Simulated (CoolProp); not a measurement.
A single-stage vapour-compression cycle with the fluid: evaporating at 232.15 K (dew point), condensing at 301.15 K (bubble point), superheat 10 K, subcooling 0 K, compressor efficiency 0.65, no pressure losses. The same conditions are run with several fluids, on thermodynamics alone (safety and materials aside).

The numbers come from the reference Helmholtz-energy equation of state of each fluid (R142b: Lemmon 2006; R124: de Vries 1995; cis-2-butene: Lemmon 2005; nitrous oxide: Lemmon 2006; R134a: Tillner-Roth 1994; 1-butene: Lemmon 2005) in CoolProp.

Q: Rank R142b, R124, cis-2-butene, nitrous oxide, R134a, 1-butene by cooling COP, highest first.

A: cis-2-butene (1.70), 1-butene (1.67), R142b (1.66), R124 (1.58), R134a (1.57), nitrous oxide (1.15)

```csv
fluid,pressure ratio,discharge temperature (K),refrigerating effect (kJ/kg),volumetric capacity (kJ/m³)
R142b,16.4,363.7,162,185
R124,16.8,345.5,111,191
cis-2-butene,18.9,372.7,320,112
nitrous oxide,6.66,421.2,168,3700
R134a,15.0,358.3,142,357
1-butene,15.7,359.0,286,167
```
